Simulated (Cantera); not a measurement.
Standard-state values (1 bar) from the NASA 1993 polynomials, evaluated with Cantera. Values are per mole of reaction as written; species without (g) are pure solids or liquids, kept so even where they would boil at 1 bar.

Task: Between 300 and 1873 K, where is each reaction favourable under standard conditions?
- NO₂(g) + 2 Cr → 2 O(g) + Cr₂N
- 3 O₂(g) + 4 CrN → 2 N₂(g) + 2 Cr₂O₃

Result: 
- NO₂(g) + 2 Cr → 2 O(g) + Cr₂N: ΔG° is 309 kJ at 300 K and 114 kJ at 1873 K; it stays positive (K < 1). ΔH° is 360 kJ and ΔS° 131 J/K at 1873 K.
- 3 O₂(g) + 4 CrN → 2 N₂(g) + 2 Cr₂O₃: ΔG° is -1735 kJ at 300 K and -1390 kJ at 1873 K; it stays negative (K > 1). ΔH° is -1799 kJ and ΔS° -219 J/K at 1873 K.
